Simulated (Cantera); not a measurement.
An adiabatic, constant-pressure homogeneous reactor starts with 2.99 % C₂H₄, 20.4 % O₂, 76.6 % N₂, at 1175 K and 10.0 bar.

Detailed kinetics in Cantera: GRI-Mech 3.0 (53 species, 325 reactions). GRI-Mech 3.0 was tuned for natural gas; its chemistry of ethylene as a main component is partial and can be far from experiment.

One state of this run: T (K) = 2212; x C₂H₄ = <1e-12; x O₂ = 0.114; x NO = 0.000488; x HO₂ = 5.28e-6; x H₂ = 6.82e-5; x NO₂ = 1.42e-6. x: mole fraction; the columns are a selection and need not sum to one.

**Question.** Which value of t (s) does it belong to?
(A) 0.00583
(B) 0.132
(C) 0.0165
(D) 0.000727

**Answer.** A, 0.00583
